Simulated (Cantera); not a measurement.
Input (Python, Cantera) and output of one run.

```python
import numpy as np
import cantera as ct

gas_names = """
    OH H H2
""".split()
cond_names = """
    Nb(cr) Nb(L) NbO(s) NbO(L) Nb2O5(s) Nb2O5(L)
""".split()


# ... load() reads the species with a 1 bar reference pressure and builds the phases ...
species = {s.name: s for s in load("nasa_gas.yaml", gas_names) + load("nasa_condensed.yaml", cond_names)}
# Each term lists the table entries of one substance; the one whose range holds T is used.
reactions = {
    'OH(g) + Nb = H(g) + NbO':
        [(-1, ['OH']), (-1, ['Nb(cr)', 'Nb(L)']), (1, ['H']), (1, ['NbO(s)', 'NbO(L)'])],
    '5 H2(g) + 2 Nb2O5 = 10 OH(g) + 4 Nb':
        [(-5, ['H2']), (-2, ['Nb2O5(s)', 'Nb2O5(L)']), (10, ['OH']), (4, ['Nb(cr)', 'Nb(L)'])],
}


def pick(names, T):
    return next(species[n] for n in names if species[n].thermo.min_temp <= T <= species[n].thermo.max_temp)


results = []
for label, terms in reactions.items():
    print(label)
    print("     T/K   dH/kJ  dS/(J/K)   dG/kJ   log10 K")
    for T in [300, 1048, 1123, 1198, 1273, 1348, 1423, 1498, 1573, 1648, 1723, 1798]:
        used = [(nu, pick(names, T)) for nu, names in terms]
        dH = sum(nu * s.thermo.h(T) for nu, s in used) / 1e6
        dS = sum(nu * s.thermo.s(T) for nu, s in used) / 1e3
        dG = dH - T * dS / 1e3
        logK = -dG * 1e6 / (ct.gas_constant * T * np.log(10))
        results.append((label, T, dH, dS, dG, logK, [s.name for _, s in used]))
        print(f"{T:8g} {dH:8.1f} {dS:8.1f} {dG:8.1f} {logK:8.2f}")
```

Output:

```
OH(g) + Nb = H(g) + NbO
     T/K   dH/kJ  dS/(J/K)   dG/kJ   log10 K
     300   -241.0    -59.4   -223.2    38.86
    1048   -232.0    -45.2   -184.7     9.21
    1123   -231.0    -44.2   -181.3     8.43
    1198   -230.0    -43.3   -178.1     7.76
    1273   -228.9    -42.5   -174.8     7.17
    1348   -227.9    -41.7   -171.7     6.65
    1423   -226.9    -41.0   -168.6     6.19
    1498   -225.8    -40.3   -165.5     5.77
    1573   -224.8    -39.6   -162.5     5.40
    1648   -223.8    -38.9   -159.6     5.06
    1723   -222.7    -38.3   -156.7     4.75
    1798   -221.7    -37.8   -153.8     4.47
5 H2(g) + 2 Nb2O5 = 10 OH(g) + 4 Nb
     T/K   dH/kJ  dS/(J/K)   dG/kJ   log10 K
     300   4192.5   1055.0   3876.0  -674.87
    1048   4143.5    982.2   3114.2  -155.22
    1123   4137.3    976.5   3040.8  -141.43
    1198   4131.2    971.2   2967.7  -129.40
    1273   4125.1    966.3   2895.1  -118.79
    1348   4119.2    961.7   2822.8  -109.38
    1423   4113.3    957.5   2750.8  -100.97
    1498   4107.7    953.6   2679.1   -93.42
    1573   4102.1    950.0   2607.8   -86.59
    1648   4096.8    946.7   2536.6   -80.40
    1723   4091.6    943.6   2465.8   -74.75
    1798   3876.6    823.1   2396.6   -69.62
```

Source: NASA polynomial tables (part measured, part estimated), evaluated in Cantera. NbO: taken at fixed stoichiometry. Condensed species are held in their standard states even where they would react or evaporate.
